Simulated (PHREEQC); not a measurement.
PHREEQC input (ion-association model, phreeqc.dat):

```
SOLUTION 1
  temp 25
  units mol/kgw
  pH 7 charge
  Na 0.0294
  B 0.001
  C(4) 0.0037
END
```

Output (species under 1e-12 mol/kgw left out):

```
Initial solution 1.

-----------------------------Solution composition------------------------------

	Elements           Molality       Moles

	B                 1.000e-03   1.000e-03
	C(4)              3.700e-03   3.700e-03
	Na                2.940e-02   2.940e-02

----------------------------Description of solution----------------------------

                                       pH  =  12.243      Charge balance
                                       pe  =   4.000
    Specific Conductance (µS/cm,  25°C)  = 5324
                        Density (g/cm³)  =   0.99849
                               Volume (L)  =   1.00283
                        Activity of water  =   0.999
                 Ionic strength (mol/kgw)  =   3.145e-02
                       Mass of water (kg)  =   1.000e+00
                 Total alkalinity (eq/kg)  =   2.940e-02
                       Total CO2 (mol/kg)  =   3.700e-03
                       Temperature (°C)  =  25.00
                  Electrical balance (eq)  =  -9.879e-13
 Percent error, 100*(Cat-|An|)/(Cat+|An|)  =  -0.00
                               Iterations  =   9
                                  Total H  = 1.110355e+02
                                  Total O  = 5.554134e+01

----------------------------Distribution of species----------------------------

                                               Log       Log       Log    mole V
   Species          Molality    Activity  Molality  Activity     Gamma  cm³/mol

   OH-             2.102e-02   1.768e-02    -1.677    -1.752    -0.075     -3.94
   H2O             5.551e+01   9.991e-01     1.744    -0.000     0.000     18.07
B             1.000e-03
   H2BO3-          9.992e-04   8.465e-04    -3.000    -3.072    -0.072     (0)
   H3BO3           8.352e-07   8.412e-07    -6.078    -6.075     0.003     39.23
C(4)          3.700e-03
   CO3-2           2.866e-03   1.521e-03    -2.543    -2.818    -0.275     -4.71
   NaCO3-          8.123e-04   6.882e-04    -3.090    -3.162    -0.072     -0.75
   HCO3-           2.173e-05   1.854e-05    -4.663    -4.732    -0.069     24.89
   NaHCO3          2.516e-07   2.534e-07    -6.599    -6.596     0.003      1.80
   CO2             2.369e-11   2.386e-11   -10.625   -10.622     0.003     34.43
Na            2.940e-02
   Na+             2.859e-02   2.430e-02    -1.544    -1.614    -0.071     -1.27
   NaCO3-          8.123e-04   6.882e-04    -3.090    -3.162    -0.072     -0.75
   NaHCO3          2.516e-07   2.534e-07    -6.599    -6.596     0.003      1.80

------------------------------Saturation indices-------------------------------

  Phase               SI** log IAP   log K(298 K,   1 atm)

  CO2(g)           -9.15    -10.62   -1.47  CO2
  H2(g)           -32.53    -35.64   -3.10  H2
  H2O(g)           -1.50     -0.00    1.50  H2O
  O2(g)           -18.22    -21.11   -2.89  O2

**For a gas, SI = log10(fugacity). Fugacity = pressure * phi / 1 atm.
  For ideal gases, phi = 1.
```

Precipitation was switched off in this run. Species that the database lacks are ignored. Rows of some solids may be left out of the saturation table. The pe isn't typed and stays at its default of 4, so the indices of metals, sulfur and redox gases mean little.
